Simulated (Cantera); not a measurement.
A Cantera script and its output.

```python
import numpy as np
import cantera as ct

gas = ct.Solution("gri30.yaml")
gas.TPX = 1098, 520000, {'C2H4': 0.0027, 'O2': 0.0023, 'N2': 1}
inlet = ct.Reservoir(gas, clone=True)

reactor = ct.IdealGasConstPressureReactor(gas, energy="off", clone=False)
exhaust = ct.Reservoir(gas, clone=True)
tau = [4.2, 1.5, 0.53, 0.19, 0.068, 0.024, 0.0086, 0.0031, 0.0011][0]
for a, b in ((inlet, reactor), (reactor, exhaust)):
    ct.MassFlowController(a, b, mdot=lambda t: reactor.mass / tau)
net = ct.ReactorNet([reactor])
show = ['C2H4', 'O2', 'H2', 'CH3', 'CH2']

rows = []
print(f"{'tau/s':>10s}{'T/K':>9s}" + "".join(f"{s:>11s}" for s in show))
for tau in [4.2, 1.5, 0.53, 0.19, 0.068, 0.024, 0.0086, 0.0031, 0.0011]:
    net.initial_time = 0.0
    net.advance(30 * tau)
    before = gas.X
    net.advance(40 * tau)
    drift = np.max(np.abs(gas.X - before) / (gas.X + 1e-9))
    rows.append([gas.T, *gas[show].X, drift])
    print(f"{tau:10.3e}{gas.T:9.1f}" + "".join(f"{x:11.3e}" for x in gas[show].X))
```

Result:

```
     tau/s      T/K       C2H4         O2         H2        CH3        CH2
 4.200e+00   1098.0  5.822e-04  9.101e-05  1.811e-03  3.982e-07  1.622e-10
 1.500e+00   1098.0  7.226e-04  1.550e-04  1.650e-03  6.210e-07  3.126e-10
 5.300e-01   1098.0  9.020e-04  2.672e-04  1.439e-03  9.595e-07  5.450e-10
 1.900e-01   1098.0  1.111e-03  4.450e-04  1.198e-03  1.442e-06  8.837e-10
 6.800e-02   1098.0  1.345e-03  6.968e-04  9.454e-04  2.105e-06  1.446e-09
 2.400e-02   1098.0  1.600e-03  1.015e-03  6.933e-04  2.975e-06  2.458e-09
 8.600e-03   1098.0  1.867e-03  1.364e-03  4.617e-04  3.988e-06  4.089e-09
 3.100e-03   1098.0  2.136e-03  1.706e-03  2.637e-04  4.996e-06  6.155e-09
 1.100e-03   1098.0  2.384e-03  1.994e-03  1.155e-04  5.664e-06  7.514e-09
```

Cantera simulation using GRI-Mech 3.0 (53 species, 325 reactions); the numbers are that mechanism's predictions, not measurements. GRI-Mech 3.0 was tuned for natural gas; its chemistry of ethylene as a main component is partial and can be far from experiment.
